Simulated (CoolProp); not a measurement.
The fluid at 293.15 K and 1.23 MPa flows at 0.33 m/s in a round tube of 4.6 mm bore and 45 µm roughness, fully developed (64/Re and Nu = 3.66 if laminar; Colebrook and Gnielinski if turbulent). The same conditions are run with several fluids, on thermodynamics alone (safety and materials aside).

Values from CoolProp's reference Helmholtz-energy equation of state of each fluid (n-butane: Bücker 2006; propane: Lemmon 2009; R1234yf: Lemmon 2022; R236FA: Pan 2012; R245fa: Akasaka 2015).

Rank n-butane, propane, R1234yf, R236FA, R245fa by Reynolds number, highest first.

R1234yf (10800), propane (7380), R236FA (6760), n-butane (5230), R245fa (4840)

| fluid | Darcy friction factor | pressure drop (Pa/m) | heat-transfer coefficient (W/(m² K)) | mass flow (kg/h) |
|---|---|---|---|---|
| n-butane | 0.0467 | 321 | 914 | 11.5 |
| propane | 0.0445 | 264 | 1080 | 9.89 |
| R1234yf | 0.0426 | 561 | 1150 | 22.0 |
| R236FA | 0.0450 | 736 | 937 | 27.3 |
| R245fa | 0.0473 | 759 | 851 | 26.8 |

Transport values come from each fluid's own correlations; those of R1234yf, R236FA, R245fa are estimates that may be off by 10 % or more.
